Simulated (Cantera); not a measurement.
Predominance diagram of Cu at 1127 °C against the partial pressures of O₂ and H₂O (log10, bar). Source: NASA polynomial tables (part measured, part estimated), evaluated in Cantera. Candidates: Cu(l), Cu(OH)₂(s), Cu₂O(s). Only these pure phases compete in this equilibrium. 

```
log p(H₂O) \ log p(O₂)
        columns: -19, -18.1, -17.2, -16.3, -15.4, -14.5, -13.6, -12.7, -11.8, -10.9, -10, -9, -8.1, -7.2, -6.3, -5.4, -4.5, -3.6, -2.7, -1.8, -0.9, 0
      0  A A A A A B B B B B B B B B B B C C C C C C
   -1.2  A A A B B B B B B B B B B B B B C C C C C C
   -2.5  B B B B B B B B B B B B B B B B C C C C C C
   -3.8  B B B B B B B B B B B B B B B B C C C C C C
     -5  B B B B B B B B B B B B B B B B C C C C C C
   -6.2  B B B B B B B B B B B B B B B B C C C C C C
   -7.5  B B B B B B B B B B B B B B B B C C C C C C
   -8.8  B B B B B B B B B B B B B B B B C C C C C C
    -10  B B B B B B B B B B B B B B B B C C C C C C
```

A: out of reach (another gas would pass 10 bar, or a non-metal would condense); B: Cu(l); C: Cu₂O(s).
